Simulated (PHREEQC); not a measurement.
Predominance of Pb at 25 °C: total Pb 0.0001 mol/kgw, in an inert sodium salt; pH is set by adding NaOH or an inert acid, and the ionic strength runs from 0.0015 to 0.53 mol/kgw over the map. No CO2 enters from the air. The second axis is log10 of total S(6) in mol/kgw; Pb is present as Pb, under 0.21 atm of O2. The run lets Litharge, Anglesite, Larnakite precipitate or redissolve, and no other solid.  Each point names the form that holds most of the Pb.

The numbers come from PHREEQC with the ion-association model, wateq4f.dat.

### Question
At log total S(6) = -5.07, how does the predominant form change with pH (grid from 1 to 9, step 0.67)?

### Answer
Pb+2 at pH 1 to 7.67; PbOH+ at pH 8.33 to 9.

### Question
At log total S(6) = -4.65, how does the predominant form change with pH (grid from 1 to 9, step 0.67)?

### Answer
Pb+2 at pH 1 to 7; Larnakite (solid) at pH 7.67 to 9.

Phases and species missing from the database can't appear, and slow reactions may keep a real system off this map.
